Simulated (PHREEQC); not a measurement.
Part of a PHREEQC output (ion-association model, phreeqc.dat) (species under 1e-09 mol/kgw left out):

```
Initial solution 1.

-----------------------------Solution composition------------------------------

	Elements           Molality       Moles

	B                 5.700e-04   5.700e-04
	K                 2.910e-02   2.910e-02
	N(-3)             7.100e-03   7.100e-03
	P                 9.700e-03   9.700e-03

----------------------------Description of solution----------------------------

                                       pH  =  11.663      Charge balance
                                       pe  =   4.000
    Specific Conductance (µS/cm,  25°C)  = 3813
                        Density (g/cm³)  =   0.99896
                               Volume (L)  =   1.00336
                        Activity of water  =   0.999
                 Ionic strength (mol/kgw)  =   4.547e-02
                       Mass of water (kg)  =   1.000e+00
                 Total alkalinity (eq/kg)  =   2.650e-02
                       Temperature (°C)  =  25.00
                  Electrical balance (eq)  =  -1.370e-16
 Percent error, 100*(Cat-|An|)/(Cat+|An|)  =  -0.00
                               Iterations  =  10
                                  Total H  = 1.110468e+02
                                  Total O  = 5.555241e+01

----------------------------Distribution of species----------------------------

                                               Log       Log       Log    mole V
   Species          Molality    Activity  Molality  Activity     Gamma  cm³/mol

   OH-             5.686e-03   4.650e-03    -2.245    -2.333    -0.087     -3.89
   H2O             5.551e+01   9.991e-01     1.744    -0.000     0.000     18.07
B             5.700e-04
   H2BO3-          5.682e-04   4.697e-04    -3.245    -3.328    -0.083     (0)
   H3BO3           1.757e-06   1.775e-06    -5.755    -5.751     0.005     39.23
K             2.910e-02
   K+              2.894e-02   2.370e-02    -1.539    -1.625    -0.087      9.16
   KHPO4-          1.600e-04   1.334e-04    -3.796    -3.875    -0.079     38.33
N(-3)         7.100e-03
   NH3             7.066e-03   7.141e-03    -2.151    -2.146     0.005     24.42
   NH4+            3.372e-05   2.725e-05    -4.472    -4.565    -0.093     18.11
P             9.700e-03
   HPO4-2          6.060e-03   2.886e-03    -2.217    -2.540    -0.322      7.40
   PO4-3           3.479e-03   5.983e-04    -2.458    -3.223    -0.765    -21.74
   KHPO4-          1.600e-04   1.334e-04    -3.796    -3.875    -0.079     38.33
   H2PO4-          1.212e-07   1.011e-07    -6.916    -6.995    -0.079     33.43

------------------------------Saturation indices-------------------------------

  Phase               SI** log IAP   log K(298 K,   1 atm)

  H2(g)           -31.37    -34.48   -3.10  H2
  H2O(g)           -1.50     -0.00    1.50  H2O
  NH3(g)           -3.94     -2.15    1.80  NH3
  O2(g)           -20.54    -23.43   -2.89  O2

**For a gas, SI = log10(fugacity). Fugacity = pressure * phi / 1 atm.
  For ideal gases, phi = 1.
```

Task: What share of the P does its main species hold, and what mean charge does dissolved P carry?

Result: HPO4-2 holds 62 % of the P; over all its species the charge per P is -2.34.

This is a speciation only: nothing precipitates in the calculation. Rows of some solids may be left out of the saturation table. The pe isn't typed and stays at its default of 4, so the indices of metals, sulfur and redox gases mean little.
